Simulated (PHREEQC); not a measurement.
PHREEQC input (Pitzer model, pitzer.dat):

```
SOLUTION 1
  temp 20
  units mol/kgw
  pH 7 charge
  S(6) 0.74
  Cl 2.64
  Mn 0.22
  Na 2.2
END
```

Output:

```
Initial solution 1.

-----------------------------Solution composition------------------------------

	Elements           Molality       Moles

	Cl                2.640e+00   2.640e+00
	Mn                2.200e-01   2.200e-01
	Na                2.200e+00   2.200e+00
	S(6)              7.400e-01   7.400e-01

----------------------------Description of solution----------------------------

                                       pH  =  -0.369      Charge balance
                                       pe  =   4.000
    Specific Conductance (µS/cm,  20°C)  = 247057
                        Density (g/cm³)  =   1.13837
                               Volume (L)  =   1.07947
                        Activity of water  =   0.873
                 Ionic strength (mol/kgw)  =   3.907e+00
                       Mass of water (kg)  =   1.000e+00
                 Total alkalinity (eq/kg)  =  -1.480e+00
                       Temperature (°C)  =  20.00
                  Electrical balance (eq)  =  -9.811e-11
 Percent error, 100*(Cat-|An|)/(Cat+|An|)  =  -0.00
                               Iterations  =  22
                         Gamma iterations  =   5
                      Osmotic coefficient  =   1.13057
                         Density of water  =   0.99820
                                  Total H  = 1.124924e+02
                                  Total O  = 5.846622e+01

----------------------------Distribution of species----------------------------

                                                    MacInnes  MacInnes
                                MacInnes       Log       Log       Log    mole V
   Species          Molality    Activity  Molality  Activity     Gamma  cm³/mol

   H+              8.936e-01   2.341e+00    -0.049     0.369     0.418      0.00
   OH-             1.024e-14   2.552e-15   -13.990   -14.593    -0.603      1.68
   H2O             5.551e+01   8.726e-01     1.744    -0.059     0.000     18.05
Cl            2.640e+00
   Cl-             2.640e+00   1.505e+00     0.422     0.177    -0.244     19.58
Mn            2.200e-01
   Mn+2            2.200e-01   6.864e-02    -0.658    -1.163    -0.506    -14.59
Na            2.200e+00
   Na+             2.200e+00   2.429e+00     0.342     0.385     0.043      0.60
S(6)          7.400e-01
   HSO4-           5.864e-01   2.645e-01    -0.232    -0.578    -0.346     41.39
   SO4-2           1.536e-01   1.361e-03    -0.814    -2.866    -2.052     23.57

------------------------------Saturation indices-------------------------------

  Phase               SI** log IAP   log K(293 K,   1 atm)

  H2O(g)           -1.69     -0.06    1.63  H2O
  Halite           -1.01      0.56    1.57  NaCl
  Mirabilite       -1.22     -2.69   -1.46  Na2SO4:10H2O
  Thenardite       -1.82     -2.10   -0.28  Na2SO4

**For a gas, SI = log10(fugacity). Fugacity = pressure * phi / 1 atm.
  For ideal gases, phi = 1.
```

This is a speciation only: nothing precipitates in the calculation. In brines, pH and single-ion activities rest on the MacInnes convention. Rows of some solids may be left out of the saturation table. The pe isn't typed and stays at its default of 4, so the indices of metals, sulfur and redox gases mean little.
